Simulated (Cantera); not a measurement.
Input (Python, Cantera) and output of one run.

```python
import numpy as np
import cantera as ct

gas_names = """
    CL2 BOCL O B2O2 O3 N2O NO2
""".split()
cond_names = """
    B2O3(L)
""".split()


def load(file, names, dense=False):
    # The tables refer to 1 bar. Condensed volumes are neglected.
    table = {s.name: s for s in ct.Species.list_from_file(file)}
    out = []
    for n in names:
        d = dict(table[n].input_data)
        d["thermo"] = dict(d["thermo"], **{"reference-pressure": 1e5})
        if dense:
            d["equation-of-state"] = {"model": "constant-volume", "density": "1e6 g/cm^3"}
        out.append(ct.Species.from_dict(d))
    return out


species = {s.name: s for s in load("nasa_gas.yaml", gas_names) + load("nasa_condensed.yaml", cond_names)}
# Each term lists the table entries of one substance; the one whose range holds T is used.
reactions = {
    'B2O3 + Cl2(g) = 2 BOCl(g) + O(g)':
        [(-1, ['B2O3(L)']), (-1, ['CL2']), (2, ['BOCL']), (1, ['O'])],
    '3 B2O2(g) + O3(g) = 3 B2O3':
        [(-3, ['B2O2']), (-1, ['O3']), (3, ['B2O3(L)'])],
    'N2O(g) + 3 B2O3 = 3 B2O2(g) + 2 NO2(g)':
        [(-1, ['N2O']), (-3, ['B2O3(L)']), (3, ['B2O2']), (2, ['NO2'])],
}


def pick(names, T):
    return next(species[n] for n in names if species[n].thermo.min_temp <= T <= species[n].thermo.max_temp)


results = []
for label, terms in reactions.items():
    print(label)
    print("     T/K   dH/kJ  dS/(J/K)   dG/kJ   log10 K")
    for T in [1273, 1323, 1373, 1423, 1473, 1523, 1573]:
        used = [(nu, pick(names, T)) for nu, names in terms]
        dH = sum(nu * s.thermo.h(T) for nu, s in used) / 1e6
        dS = sum(nu * s.thermo.s(T) for nu, s in used) / 1e3
        dG = dH - T * dS / 1e3
        logK = -dG * 1e6 / (ct.gas_constant * T * np.log(10))
        results.append((label, T, dH, dS, dG, logK, [s.name for _, s in used]))
        print(f"{T:8g} {dH:8.1f} {dS:8.1f} {dG:8.1f} {logK:8.2f}")
```

It prints:

```
B2O3 + Cl2(g) = 2 BOCl(g) + O(g)
     T/K   dH/kJ  dS/(J/K)   dG/kJ   log10 K
    1273    846.8    308.6    454.0   -18.63
    1323    845.4    307.5    438.6   -17.32
    1373    844.0    306.5    423.3   -16.10
    1423    842.7    305.5    408.0   -14.97
    1473    841.3    304.6    392.7   -13.93
    1523    840.0    303.7    377.5   -12.95
    1573    838.7    302.8    362.3   -12.03
3 B2O2(g) + O3(g) = 3 B2O3
     T/K   dH/kJ  dS/(J/K)   dG/kJ   log10 K
    1273  -2453.5   -635.0  -1645.1    67.50
    1323  -2449.0   -631.5  -1613.5    63.70
    1373  -2444.5   -628.2  -1582.0    60.18
    1423  -2440.2   -625.1  -1550.6    56.92
    1473  -2435.9   -622.2  -1519.5    53.88
    1523  -2431.7   -619.4  -1488.4    51.05
    1573  -2427.6   -616.7  -1457.5    48.40
N2O(g) + 3 B2O3 = 3 B2O2(g) + 2 NO2(g)
     T/K   dH/kJ  dS/(J/K)   dG/kJ   log10 K
    1273   2293.4    648.6   1467.7   -60.22
    1323   2288.7    645.0   1435.4   -56.67
    1373   2284.0    641.5   1403.2   -53.38
    1423   2279.5    638.2   1371.2   -50.33
    1473   2274.9    635.1   1339.4   -47.50
    1523   2270.5    632.1   1307.7   -44.85
    1573   2266.1    629.3   1276.2   -42.38
```

Cantera with NASA thermochemical tables; ideal gases at 1 bar, condensed phases pure. The tables' values for BOCl are old estimates. Condensed species are held in their standard states even where they would react or evaporate.
